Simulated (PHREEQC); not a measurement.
Part of a PHREEQC output (ion-association model, phreeqc.dat) (species under 1e-09 mol/kgw left out):

```
Initial solution 1.

-----------------------------Solution composition------------------------------

	Elements           Molality       Moles

	Cl                2.800e-03   2.800e-03
	F                 1.100e-03   1.100e-03
	Na                1.339e-01   1.339e-01
	P                 1.300e-01   1.300e-01

----------------------------Description of solution----------------------------

                                       pH  =   4.457      Charge balance
                                       pe  =   4.000
    Specific Conductance (µS/cm,  20°C)  = 8062
                        Density (g/cm³)  =   1.00969
                               Volume (L)  =   1.00606
                        Activity of water  =   0.995
                 Ionic strength (mol/kgw)  =   1.344e-01
                       Mass of water (kg)  =   1.000e+00
                 Total alkalinity (eq/kg)  =   2.883e-16
                       Temperature (°C)  =  20.00
                  Electrical balance (eq)  =  -2.142e-15
 Percent error, 100*(Cat-|An|)/(Cat+|An|)  =  -0.00
                               Iterations  =  10
                                  Total H  = 1.112724e+02
                                  Total O  = 5.602622e+01

----------------------------Distribution of species----------------------------

                                               Log       Log       Log    mole V
   Species          Molality    Activity  Molality  Activity     Gamma  cm³/mol

   H+              4.285e-05   3.491e-05    -4.368    -4.457    -0.089      0.00
   H2O             5.551e+01   9.954e-01     1.744    -0.002     0.000     18.05
Cl            2.800e-03
   Cl-             2.800e-03   2.091e-03    -2.553    -2.680    -0.127     18.21
F             1.100e-03
   F-              1.021e-03   7.561e-04    -2.991    -3.121    -0.131     -1.08
   NaF             4.348e-05   4.484e-05    -4.362    -4.348     0.013      7.06
   HF              3.510e-05   3.621e-05    -4.455    -4.441     0.013     12.26
   HF2-            1.314e-07   1.007e-07    -6.882    -6.997    -0.115     22.11
Na            1.339e-01
   Na+             1.338e-01   1.031e-01    -0.874    -0.987    -0.113     -1.30
   NaHPO4-         4.481e-05   3.459e-05    -4.349    -4.461    -0.112     42.60
   NaF             4.348e-05   4.484e-05    -4.362    -4.348     0.013      7.06
P             1.300e-01
   H2PO4-          1.290e-01   9.956e-02    -0.889    -1.002    -0.112     33.76
   HPO4-2          5.002e-04   1.721e-04    -3.301    -3.764    -0.463      8.06
   H3PO4           4.669e-04   4.816e-04    -3.331    -3.317     0.013     47.12
   NaHPO4-         4.481e-05   3.459e-05    -4.349    -4.461    -0.112     42.60

------------------------------Saturation indices-------------------------------

  Phase               SI** log IAP   log K(293 K,   1 atm)

  H2(g)           -16.95    -20.04   -3.09  H2
  H2O(g)           -1.64     -0.00    1.63  H2O
  Halite           -5.23     -3.67    1.57  NaCl
  O2(g)           -51.09    -53.94   -2.85  O2

**For a gas, SI = log10(fugacity). Fugacity = pressure * phi / 1 atm.
  For ideal gases, phi = 1.
```

**Question.** What share of the F does its main species hold, and what mean charge does dissolved F carry?

**Answer.** F- holds 93 % of the F; over all its species the charge per F is -0.93.

This is a speciation only: nothing precipitates in the calculation. Complexes and solids missing from the database can't appear. Rows of some solids may be left out of the saturation table. The pe isn't typed and stays at its default of 4, so the indices of metals, sulfur and redox gases mean little.
